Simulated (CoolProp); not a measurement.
The fluid at 298.15 K and 1.11 MPa (gas) is heated at constant pressure to 346.8 K. The same conditions are run with several fluids, on thermodynamics alone (safety and materials aside).

Values from CoolProp's reference Helmholtz-energy equation of state of each fluid (normal hydrogen: Leachman 2009; R1123: Akasaka 2020; C2F6 (R116): Lemmon 2006; sulfur hexafluoride: Guder 2009; hydrogen chloride: Thol 2018).

```
fluid                heat (kJ/kg)  final density (kg/m³)
-------------------  ------------  ---------------------
normal hydrogen               700                  0.771
R1123                        47.5             (withheld)
C2F6 (R116)                  41.8                   57.1
sulfur hexafluoride          36.6                   61.0
hydrogen chloride      (withheld)             (withheld)
```

### Question
What belongs in the gaps?

### Answer

- R1123, final density (kg/m³): 34.2
- hydrogen chloride, heat (kJ/kg): 43.6
- hydrogen chloride, final density (kg/m³): 14.6
